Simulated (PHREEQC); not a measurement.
PHREEQC input (Pitzer model, pitzer.dat):

```
SOLUTION 1
  temp 30
  units mol/kgw
  pH 7 charge
  S(6) 0.41
  Mg 0.28
  Na 0.26
  Br 2
  K 2
END
```

Output (species under 1e-08 mol/kgw left out):

```
Initial solution 1.

-----------------------------Solution composition------------------------------

	Elements           Molality       Moles

	Br                2.000e+00   2.000e+00
	K                 2.000e+00   2.000e+00
	Mg                2.800e-01   2.800e-01
	Na                2.600e-01   2.600e-01
	S(6)              4.100e-01   4.100e-01

----------------------------Description of solution----------------------------

                                       pH  =   6.373      Charge balance
                                       pe  =   4.000
    Specific Conductance (µS/cm,  30°C)  = 168360
                        Density (g/cm³)  =   1.19061
                               Volume (L)  =   1.08363
                        Activity of water  =   0.921
                 Ionic strength (mol/kgw)  =   3.510e+00
                       Mass of water (kg)  =   1.000e+00
                 Total alkalinity (eq/kg)  =  -1.855e-16
                       Temperature (°C)  =  30.00
                  Electrical balance (eq)  =  -2.143e-14
 Percent error, 100*(Cat-|An|)/(Cat+|An|)  =  -0.00
                               Iterations  =  10
                         Gamma iterations  =   5
                      Osmotic coefficient  =   0.92511
                         Density of water  =   0.99564
                                  Total H  = 1.110124e+02
                                  Total O  = 5.714622e+01

----------------------------Distribution of species----------------------------

                                                    MacInnes  MacInnes
                                MacInnes       Log       Log       Log    mole V
   Species          Molality    Activity  Molality  Activity     Gamma  cm³/mol

   H+              3.449e-07   4.237e-07    -6.462    -6.373     0.089      0.00
   OH-             7.487e-08   3.191e-08    -7.126    -7.496    -0.370      1.70
   H2O             5.551e+01   9.208e-01     1.744    -0.036     0.000     18.09
Br            2.000e+00
   Br-             2.000e+00   1.264e+00     0.301     0.102    -0.199     26.19
K             2.000e+00
   K+              2.000e+00   1.126e+00     0.301     0.052    -0.249     11.10
Mg            2.800e-01
   Mg+2            2.800e-01   8.730e-02    -0.553    -1.059    -0.506    -19.00
   MgOH+           1.263e-06   4.525e-07    -5.898    -6.344    -0.446     (0)
Na            2.600e-01
   Na+             2.600e-01   1.800e-01    -0.585    -0.745    -0.160      0.77
S(6)          4.100e-01
   SO4-2           4.100e-01   9.789e-03    -0.387    -2.009    -1.622     23.87
   HSO4-           9.935e-07   4.545e-07    -6.003    -6.342    -0.340     42.04

------------------------------Saturation indices-------------------------------

  Phase               SI** log IAP   log K(303 K,   1 atm)

  Arcanite         -0.09     -1.91   -1.82  K2SO4
  Brucite          -5.23    -16.05  -10.82  Mg(OH)2
  Epsomite         -1.51     -3.32   -1.81  MgSO4:7H2O
  Glaserite        -0.88     -4.61   -3.73  NaK3(SO4)2
  H2O(g)           -1.41     -0.04    1.38  H2O
  Hexahydrite      -1.70     -3.28   -1.58  MgSO4:6H2O
  Kieserite        -2.75     -3.10   -0.36  MgSO4:H2O
  Leonhardite      -2.32     -3.21   -0.89  MgSO4:4H2O
  Leonite          -1.14     -5.12   -3.98  K2Mg(SO4)2:4H2O
  Mirabilite       -2.82     -3.86   -1.03  Na2SO4:10H2O
  Misenite        -41.08    -51.89  -10.81  K8H6(SO4)7
  Pentahydrite     -1.96     -3.25   -1.28  MgSO4:5H2O
  Schoenite        -0.86     -5.19   -4.33  K2Mg(SO4)2:6H2O
  Thenardite       -3.17     -3.50   -0.32  Na2SO4

**For a gas, SI = log10(fugacity). Fugacity = pressure * phi / 1 atm.
  For ideal gases, phi = 1.
```

Precipitation was switched off in this run. Complexes and solids missing from the database can't appear. Rows of some solids may be left out of the saturation table. The pe isn't typed and stays at its default of 4, so the indices of metals, sulfur and redox gases mean little.
